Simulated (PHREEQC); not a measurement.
Dissolve 0.38 mol/kgw HF, 0.00025 mol/kgw (CH3)4NF, 5.3e-05 mol/kgw H4SiO4 and 0.026 mol/kgw HCl at 25 °C. Closed to the air; pH follows from the charge balance.

The numbers come from PHREEQC with the ion-association model, wateq4f.dat.

Each row changes one thing in this solution. This is a speciation only: nothing precipitates in the calculation.

```csv
case,pH,ionic strength (mol/kgw),HF (mol/kgw),H2F2 (mol/kgw),F- (mol/kgw),HF2- (mol/kgw),SI of Quartz (SiO2)
as made,1.52,0.0348,0.186,0.0909,0.00500,0.00360,-10.40
0.014 mol/kgw K3PO4 added,1.96,(withheld),(withheld),0.0843,0.0136,0.00946,-11.23
H4SiO4 from 5.3e-05 to 1.06e-05 mol/kgw,1.52,(withheld),0.186,0.0910,0.00501,(withheld),-11.10
diluted 10-fold with water,2.22,0.00654,0.0292,0.00223,0.00353,0.000396,-7.80
HCl left out,1.84,(withheld),0.182,0.0872,0.00960,0.00675,-10.89
```

**Question.** What belongs in the gaps?

**Answer.** 
- 0.014 mol/kgw K3PO4 added, ionic strength (mol/kgw): 0.0553
- 0.014 mol/kgw K3PO4 added, HF (mol/kgw): 0.179
- H4SiO4 from 5.3e-05 to 1.06e-05 mol/kgw, ionic strength (mol/kgw): 0.0347
- H4SiO4 from 5.3e-05 to 1.06e-05 mol/kgw, HF2- (mol/kgw): 0.00361
- HCl left out, ionic strength (mol/kgw): 0.0165

Complexes and solids missing from the database can't appear. (CH3)4N+ isn't in the database: it is added as a free cation with an ion size of 4 Å. wateq4f.dat counts part of the HF as a dimer, H2F2, which phreeqc.dat doesn't know; its constant is uncertain. H3PO4, which wateq4f.dat lacks, is added to it with the constant of phreeqc.dat. SiF6-2 is the database's only silicon fluoride.
